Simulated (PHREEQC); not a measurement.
Part of a PHREEQC output (ion-association model, wateq4f.dat) (species under 1e-09 mol/kgw left out):

```
Initial solution 1.

-----------------------------Solution composition------------------------------

	Elements           Molality       Moles

	Cl                6.240e-02   6.240e-02
	Cu(2)             1.100e-02   1.100e-02
	Na                6.200e-02   6.200e-02
	S(6)              9.810e-01   9.810e-01
	Zn                2.000e-04   2.000e-04

----------------------------Description of solution----------------------------

                                       pH  =   0.130      Charge balance
                                       pe  =   4.000
                        Activity of water  =   0.964
                 Ionic strength (mol/kgw)  =   1.139e+00
                       Mass of water (kg)  =   1.000e+00
                 Total alkalinity (eq/kg)  =  -1.940e+00
                       Temperature (°C)  =  35.00
                  Electrical balance (eq)  =  -4.218e-16
 Percent error, 100*(Cat-|An|)/(Cat+|An|)  =  -0.00
                               Iterations  =  13
                                  Total H  = 1.129524e+02
                                  Total O  = 5.943022e+01

----------------------------Distribution of species----------------------------

                                               Log       Log       Log    mole V
   Species          Molality    Activity  Molality  Activity     Gamma  cm³/mol

   H+              1.007e+00   7.419e-01     0.003    -0.130    -0.133      0.00
   H2O             5.551e+01   9.640e-01     1.744    -0.016     0.000     18.12
Cl            6.240e-02
   Cl-             6.193e-02   3.638e-02    -1.208    -1.439    -0.231     (0)
   CuCl+           4.536e-04   2.671e-04    -3.343    -3.573    -0.230     (0)
   ZnCl+           7.487e-06   4.409e-06    -5.126    -5.356    -0.230     (0)
   CuCl2           4.458e-06   5.794e-06    -5.351    -5.237     0.114     (0)
   ZnCl2           1.343e-07   1.746e-07    -6.872    -6.758     0.114     (0)
   ZnCl3-          1.283e-08   7.553e-09    -7.892    -8.122    -0.230     (0)
   CuCl3-          1.508e-09   8.878e-10    -8.822    -9.052    -0.230     (0)
Cu(2)         1.100e-02
   Cu+2            8.747e-03   1.699e-03    -2.058    -2.770    -0.712     (0)
   CuSO4           1.795e-03   2.333e-03    -2.746    -2.632     0.114     (0)
   CuCl+           4.536e-04   2.671e-04    -3.343    -3.573    -0.230     (0)
   CuCl2           4.458e-06   5.794e-06    -5.351    -5.237     0.114     (0)
   CuCl3-          1.508e-09   8.878e-10    -8.822    -9.052    -0.230     (0)
Na            6.200e-02
   Na+             5.977e-02   4.285e-02    -1.224    -1.368    -0.145     (0)
   NaSO4-          2.230e-03   1.437e-03    -2.652    -2.843    -0.191     (0)
S(6)          9.810e-01
   HSO4-           9.326e-01   5.693e-01    -0.030    -0.245    -0.214     (0)
   SO4-2           4.435e-02   6.292e-03    -1.353    -2.201    -0.848     (0)
   NaSO4-          2.230e-03   1.437e-03    -2.652    -2.843    -0.191     (0)
   CuSO4           1.795e-03   2.333e-03    -2.746    -2.632     0.114     (0)
   ZnSO4           3.593e-05   4.670e-05    -4.445    -4.331     0.114     (0)
   Zn(SO4)2-2      5.110e-06   2.217e-06    -5.292    -5.654    -0.363     (0)
Zn            2.000e-04
   Zn+2            1.513e-04   2.939e-05    -3.820    -4.532    -0.712     (0)
   ZnSO4           3.593e-05   4.670e-05    -4.445    -4.331     0.114     (0)
   ZnCl+           7.487e-06   4.409e-06    -5.126    -5.356    -0.230     (0)
   Zn(SO4)2-2      5.110e-06   2.217e-06    -5.292    -5.654    -0.363     (0)
   ZnCl2           1.343e-07   1.746e-07    -6.872    -6.758     0.114     (0)
   ZnCl3-          1.283e-08   7.553e-09    -7.892    -8.122    -0.230     (0)

------------------------------Saturation indices-------------------------------

  Phase               SI** log IAP   log K(308 K,   1 atm)

  Antlerite       -18.35    -10.06    8.29  Cu3(OH)4SO4
  Atacamite       -13.53     -6.64    6.90  Cu2(OH)3Cl
  Bianchite        -5.06     -6.83   -1.77  ZnSO4:6H2O
  Brochantite     -27.94    -12.60   15.34  Cu4(OH)6SO4
  Chalcanthite     -2.45     -5.05   -2.61  CuSO4:5H2O
  Cu(OH)2         -10.82     -2.54    8.28  Cu(OH)2
  CuOCuSO4        -18.18     -7.50   10.68  CuO:CuSO4
  CuSO4            -7.55     -4.97    2.58  CuSO4
  Goslarite        -4.96     -6.84   -1.88  ZnSO4:7H2O
  H2(g)            -8.26    -11.45   -3.19  H2
  H2O(g)           -1.28     -0.02    1.26  H2O
  Halite           -4.41     -2.81    1.60  NaCl
  Langite         -28.46    -12.61   15.85  Cu4(OH)6SO4:H2O
  Melanothallite   -9.09     -5.65    3.44  CuCl2
  Mirabilite       -4.43     -5.10   -0.66  Na2SO4:10H2O
  O2(g)           -63.43    -66.39   -2.96  O2
  Tenorite         -9.78     -2.53    7.26  CuO
  Thenardite       -4.74     -4.94   -0.19  Na2SO4
  Zincite(c)      -14.91     -4.29   10.62  ZnO
  Zincosite        -9.29     -6.73    2.55  ZnSO4
  Zn(OH)2-a       -16.75     -4.30   12.45  Zn(OH)2
  Zn(OH)2-b       -16.05     -4.30   11.75  Zn(OH)2
  Zn(OH)2-c       -16.50     -4.30   12.20  Zn(OH)2
  Zn(OH)2-e       -15.80     -4.30   11.50  Zn(OH)2
  Zn(OH)2-g       -16.01     -4.30   11.71  Zn(OH)2
  Zn2(OH)2SO4     -18.54    -11.04    7.50  Zn2(OH)2SO4
  Zn2(OH)3Cl      -25.36    -10.16   15.20  Zn2(OH)3Cl
  Zn3O(SO4)2      -35.30    -17.75   17.55  ZnO:2ZnSO4
  Zn4(OH)6SO4     -48.05    -19.65   28.40  Zn4(OH)6SO4
  Zn5(OH)8Cl2     -63.13    -24.63   38.50  Zn5(OH)8Cl2
  ZnCl2           -14.02     -7.41    6.61  ZnCl2
  ZnMetal         -37.41    -12.53   24.88  Zn
  ZnO(a)          -15.60     -4.29   11.31  ZnO
  ZnSO4:H2O        -5.93     -6.75   -0.82  ZnSO4:H2O

**For a gas, SI = log10(fugacity). Fugacity = pressure * phi / 1 atm.
  For ideal gases, phi = 1.
```

**Question.** What share of the Na does its main species hold, and what mean charge does dissolved Na carry?

**Answer.** Na+ holds 96 % of the Na; over all its species the charge per Na is 0.93.

This is a speciation only: nothing precipitates in the calculation. Caution: at this ionic strength the ion-association model is outside its range; a Pitzer model would be the better tool where its parameters exist. Species that the database lacks are ignored. Rows of some solids may be left out of the saturation table. The pe isn't typed and stays at its default of 4, so the indices of metals, sulfur and redox gases mean little. Solids whose constants lack an enthalpy keep their 25 °C log K in the table.
